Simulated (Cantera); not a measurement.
A freely propagating, adiabatic, planar premixed flame of 6.70 % C2H6, 19.6 % O2, 73.7 % N2, equivalence ratio 1.2, unburnt at 573 K and 1730 Torr; multicomponent transport, grid criteria slope 0.08 and curve 0.16, no radiation.

Detailed kinetics in Cantera: GRI-Mech 3.0 (53 species, 325 reactions). Burning velocities carry a grid error of a few per cent, more on coarse grids.

Question: Predict: laminar burning velocity; thermal thickness; peak x(HCN); peak x(HCO); peak x(C2H2).

Answer: 
```json
{
  "laminar_burning_velocity": "105 cm/s",
  "thermal_thickness": "0.146 mm",
  "peak x(HCN)": "1.69e-5",
  "peak x(HCO)": "7.48e-5",
  "peak x(C2H2)": "0.00247"
}
```
